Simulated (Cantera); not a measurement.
Reactions in the system H-O-V

Source: NASA polynomial tables (part measured, part estimated), evaluated in Cantera. Values are per mole of reaction as written; species without (g) are pure solids or liquids, kept so even where they would boil at 1 bar. VO: taken at fixed stoichiometry.

4 OH(g) + 2 VO → V₂O₄ + 2 H₂O(g)

```json
[
 {"T (K)": "300", "ΔH° (kJ)": "-1204.7", "ΔS° (J/K)": "-332.1", "ΔG° (kJ)": "-1105.1", "log10 K": "192.41", "condensed phases": "VO(s), V₂O₄(s)"},
 {"T (K)": "2448", "ΔH° (kJ)": "-1171.2", "ΔS° (J/K)": "-295.3", "ΔG° (kJ)": "-448.4", "log10 K": "9.57", "condensed phases": "VO(l), V₂O₄(l)"},
 {"T (K)": "2598", "ΔH° (kJ)": "-1163.2", "ΔS° (J/K)": "-292.1", "ΔG° (kJ)": "-404.3", "log10 K": "8.13", "condensed phases": "VO(l), V₂O₄(l)"},
 {"T (K)": "2748", "ΔH° (kJ)": "-1155.2", "ΔS° (J/K)": "-289.1", "ΔG° (kJ)": "-360.7", "log10 K": "6.86", "condensed phases": "VO(l), V₂O₄(l)"},
 {"T (K)": "2898", "ΔH° (kJ)": "-1147.2", "ΔS° (J/K)": "-286.3", "ΔG° (kJ)": "-317.6", "log10 K": "5.72", "condensed phases": "VO(l), V₂O₄(l)"}
]
```

H₂(g) + VO₂(g) → H₂O₂(g) + V

| T (K) | ΔH° (kJ) | ΔS° (J/K) | ΔG° (kJ) | log10 K | condensed phases |
|---|---|---|---|---|---|
| 300 | 96.3 | -132.5 | 136.1 | -23.69 | V(s) |
| 2448 | 146.4 | -108.0 | 410.9 | -8.77 | V(l) |
| 2598 | 150.9 | -106.3 | 427.0 | -8.58 | V(l) |
| 2748 | 155.3 | -104.6 | 442.8 | -8.42 | V(l) |
| 2898 | 159.8 | -103.0 | 458.4 | -8.26 | V(l) |
